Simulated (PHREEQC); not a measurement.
Part of a PHREEQC output (ion-association model, phreeqc.dat) (species under 1e-09 mol/kgw left out):

```
Initial solution 1.

-----------------------------Solution composition------------------------------

	Elements           Molality       Moles

	Cl                6.100e-01   6.100e-01
	Fe(2)             3.000e-01   3.000e-01
	Li                1.000e-02   1.000e-02
	Si                3.000e-06   3.000e-06

----------------------------Description of solution----------------------------

                                       pH  =   5.345      Charge balance
                                       pe  =   4.000
    Specific Conductance (µS/cm,  25°C)  = 41036
                        Density (g/cm³)  =   1.02984
                               Volume (L)  =   1.00836
                        Activity of water  =   0.985
                 Ionic strength (mol/kgw)  =   8.373e-01
                       Mass of water (kg)  =   1.000e+00
                 Total alkalinity (eq/kg)  =   5.035e-16
                       Temperature (°C)  =  25.00
                  Electrical balance (eq)  =   2.469e-12
 Percent error, 100*(Cat-|An|)/(Cat+|An|)  =   0.00
                               Iterations  =   6
                                  Total H  = 1.110125e+02
                                  Total O  = 5.550623e+01

----------------------------Distribution of species----------------------------

                                               Log       Log       Log    mole V
   Species          Molality    Activity  Molality  Activity     Gamma  cm³/mol

   H+              6.034e-06   4.515e-06    -5.219    -5.345    -0.126      0.00
   OH-             3.728e-09   2.208e-09    -8.429    -8.656    -0.227     -2.36
   H2O             5.551e+01   9.850e-01     1.744    -0.007     0.000     18.07
Cl            6.100e-01
   Cl-             5.737e-01   3.546e-01    -0.241    -0.450    -0.209     18.87
   FeCl+           3.634e-02   2.785e-02    -1.440    -1.555    -0.116     (0)
Fe(2)         3.000e-01
   Fe+2            2.636e-01   5.691e-02    -0.579    -1.245    -0.666    -20.58
   FeCl+           3.634e-02   2.785e-02    -1.440    -1.555    -0.116     (0)
   FeOH+           6.031e-06   3.925e-06    -5.220    -5.406    -0.186     (0)
Li            1.000e-02
   Li+             1.000e-02   6.816e-03    -2.000    -2.166    -0.166     -0.63
Si            3.000e-06
   H4SiO4          3.000e-06   3.638e-06    -5.523    -5.439     0.084     52.08

------------------------------Saturation indices-------------------------------

  Phase               SI** log IAP   log K(298 K,   1 atm)

  Chalcedony       -1.87     -5.43   -3.55  SiO2
  H2(g)           -18.74    -21.84   -3.10  H2
  H2O(g)           -1.51     -0.01    1.50  H2O
  O2(g)           -45.82    -48.71   -2.89  O2
  Quartz           -1.45     -5.43   -3.98  SiO2
  SiO2(a)          -2.71     -5.43   -2.71  SiO2

**For a gas, SI = log10(fugacity). Fugacity = pressure * phi / 1 atm.
  For ideal gases, phi = 1.
```

Question: What share of the Cl does its main species hold, and what mean charge does dissolved Cl carry?

Answer: Cl- holds 94 % of the Cl; over all its species the charge per Cl is -0.88.

No solid was allowed to form. Ionic strength above about 0.7 mol/kgw puts this run outside the model's range. Rows of some solids may be left out of the saturation table. The pe isn't typed and stays at its default of 4, so the indices of metals, sulfur and redox gases mean little. The printed conductance leaves out ions that have no diffusion coefficient in the database.
